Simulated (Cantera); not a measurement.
Reactions in the system B-N-O

Cantera with NASA thermochemical tables; ideal gases at 1 bar, condensed phases pure. Values are per mole of reaction as written; species without (g) are pure solids or liquids, kept so even where they would boil at 1 bar.

3 B2O2(g) + 2 N2O(g) → 6 B + 4 NO2(g)

| T (K) | ΔH° (kJ) | ΔS° (J/K) | ΔG° (kJ) | log10 K |
|---|---|---|---|---|
| 300 | 1341.6 | -172.4 | 1393.3 | -242.60 |
| 1025 | 1343.3 | -176.0 | 1523.7 | -77.65 |
| 1175 | 1346.3 | -173.3 | 1549.9 | -68.90 |
| 1325 | 1349.5 | -170.7 | 1575.7 | -62.12 |
| 1475 | 1353.1 | -168.2 | 1601.2 | -56.70 |
| 1625 | 1357.0 | -165.6 | 1626.2 | -52.27 |
